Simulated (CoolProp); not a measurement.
The fluid at 380.1 K and 0.207 MPa (gas) is heated at constant pressure to 407.1 K. The same conditions are run with several fluids, on thermodynamics alone (safety and materials aside).

Values from CoolProp's reference Helmholtz-energy equation of state of each fluid (n-perfluorohexane: Gao 2022; isobutane: Bücker 2006; CF3OCH3 (HFE-143m): Akasaka 2012; R236EA: Rui 2013; ethane: Bücker 2006).

```json
[
 {"fluid": "n-perfluorohexane", "heat (kJ/kg)": "…", "final density (kg/m³)": "22.0"},
 {"fluid": "isobutane", "heat (kJ/kg)": "…", "final density (kg/m³)": "…"},
 {"fluid": "CF3OCH3 (HFE-143m)", "heat (kJ/kg)": "29.5", "final density (kg/m³)": "…"},
 {"fluid": "R236EA", "heat (kJ/kg)": "27.0", "final density (kg/m³)": "9.51"},
 {"fluid": "ethane", "heat (kJ/kg)": "…", "final density (kg/m³)": "1.85"}
]
```

Problem. Complete the blanks.

Solution. 
- n-perfluorohexane, heat (kJ/kg): 26.0
- isobutane, heat (kJ/kg): 57.6
- isobutane, final density (kg/m³): 3.63
- CF3OCH3 (HFE-143m), final density (kg/m³): 6.22
- ethane, heat (kJ/kg): 58.3
